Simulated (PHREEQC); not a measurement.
Part of a PHREEQC output (ion-association model, phreeqc.dat) (species under 1e-09 mol/kgw left out):

```
Initial solution 1.

-----------------------------Solution composition------------------------------

	Elements           Molality       Moles

	B                 3.300e-02   3.300e-02
	Cl                1.700e+00   1.700e+00
	Cu(2)             1.300e-02   1.300e-02
	F                 1.320e-01   1.320e-01
	N(5)              2.600e-02   2.600e-02
	Na                1.700e+00   1.700e+00

----------------------------Description of solution----------------------------

                                       pH  =   1.628      Charge balance
                                       pe  =   4.000
    Specific Conductance (µS/cm,  25°C)  = 125379
                        Density (g/cm³)  =   1.06599
                               Volume (L)  =   1.03639
                        Activity of water  =   0.940
                 Ionic strength (mol/kgw)  =   1.757e+00
                       Mass of water (kg)  =   1.000e+00
                 Total alkalinity (eq/kg)  =  -1.320e-01
                       Temperature (°C)  =  25.00
                  Electrical balance (eq)  =  -1.183e-11
 Percent error, 100*(Cat-|An|)/(Cat+|An|)  =  -0.00
                               Iterations  =  10
                                  Total H  = 1.110564e+02
                                  Total O  = 5.558971e+01

----------------------------Distribution of species----------------------------

                                               Log       Log       Log    mole V
   Species          Molality    Activity  Molality  Activity     Gamma  cm³/mol

   H+              3.229e-02   2.353e-02    -1.491    -1.628    -0.137      0.00
   H2O             5.551e+01   9.404e-01     1.744    -0.027     0.000     18.07
B             3.300e-02
   BF4-            3.036e-02   2.887e-02    -1.518    -1.540    -0.022     (0)
   H3BO3           1.349e-03   2.021e-03    -2.870    -2.694     0.176     39.23
   BF3OH-          1.133e-03   1.077e-03    -2.946    -2.968    -0.022     (0)
   BF2(OH)2-       1.570e-04   1.492e-04    -3.804    -3.826    -0.022     (0)
   BF(OH)3-        2.226e-07   2.117e-07    -6.652    -6.674    -0.022     (0)
Cl            1.700e+00
   Cl-             1.692e+00   9.917e-01     0.228    -0.004    -0.232     19.22
   CuCl+           5.429e-03   3.077e-03    -2.265    -2.512    -0.247      3.45
   CuCl2           1.094e-03   1.639e-03    -2.961    -2.785     0.176     31.02
   CuCl3-          1.017e-05   5.767e-06    -4.993    -5.239    -0.247     (0)
   CuCl4-2         2.034e-07   2.866e-08    -6.692    -7.543    -0.851     (0)
Cu(2)         1.300e-02
   Cu+2            6.461e-03   1.153e-03    -2.190    -2.938    -0.749    -24.74
   CuCl+           5.429e-03   3.077e-03    -2.265    -2.512    -0.247      3.45
   CuCl2           1.094e-03   1.639e-03    -2.961    -2.785     0.176     31.02
   CuCl3-          1.017e-05   5.767e-06    -4.993    -5.239    -0.247     (0)
   CuF+            5.802e-06   5.517e-06    -5.236    -5.258    -0.022     (0)
   CuCl4-2         2.034e-07   2.866e-08    -6.692    -7.543    -0.851     (0)
F             1.320e-01
   BF4-            3.036e-02   2.887e-02    -1.518    -1.540    -0.022     (0)
   HF              6.193e-03   9.281e-03    -2.208    -2.032     0.176     12.50
   BF3OH-          1.133e-03   1.077e-03    -2.946    -2.968    -0.022     (0)
   F-              4.873e-04   2.630e-04    -3.312    -3.580    -0.268     -0.10
   BF2(OH)2-       1.570e-04   1.492e-04    -3.804    -3.826    -0.022     (0)
   NaF             1.365e-04   2.046e-04    -3.865    -3.689     0.176      7.26
   HF2-            9.850e-06   9.366e-06    -5.007    -5.028    -0.022     23.28
   CuF+            5.802e-06   5.517e-06    -5.236    -5.258    -0.022     (0)
   BF(OH)3-        2.226e-07   2.117e-07    -6.652    -6.674    -0.022     (0)
N(5)          2.600e-02
   NO3-            2.600e-02   1.324e-02    -1.585    -1.878    -0.293     30.86
Na            1.700e+00
   Na+             1.700e+00   1.352e+00     0.230     0.131    -0.099      0.04
   NaF             1.365e-04   2.046e-04    -3.865    -3.689     0.176      7.26

------------------------------Saturation indices-------------------------------

  Phase               SI** log IAP   log K(298 K,   1 atm)

  H2(g)           -11.31    -14.41   -3.10  H2
  H2O(g)           -1.53     -0.03    1.50  H2O
  Halite           -1.44      0.13    1.57  NaCl
  O2(g)           -60.73    -63.62   -2.89  O2

**For a gas, SI = log10(fugacity). Fugacity = pressure * phi / 1 atm.
  For ideal gases, phi = 1.
```

Task: What share of the B does its main species hold, and what mean charge does dissolved B carry?

Result: BF4- holds 92 % of the B; over all its species the charge per B is -0.96.

This is a speciation only: nothing precipitates in the calculation. Caution: at this ionic strength the ion-association model is outside its range; a Pitzer model would be the better tool where its parameters exist. Real BF4- forms and hydrolyses slowly; the run takes it at equilibrium. Rows of some solids may be left out of the saturation table. The pe isn't typed and stays at its default of 4, so the indices of metals, sulfur and redox gases mean little.
